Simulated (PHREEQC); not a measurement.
Consider water at 25 °C with 0.027 mol Na2S, 0.0008 mol NaHCO3, 0.00023 mol NaAsO2 and 0.018 mol H2SO4 per kg of water. Closed to the air; pH follows from the charge balance.

Computed with PHREEQC (ion-association model, wateq4f.dat).

Question: Give the saturation index SI = log(IAP/K) of Orpiment (As2S3), As2S3(am) (As2S3), before anything precipitates. Which could form?

Answer: Orpiment -2.56; As2S3(am) -3.96. All of them are undersaturated. (pH 7.16.)

A positive SI says that a solid can form, not how fast.
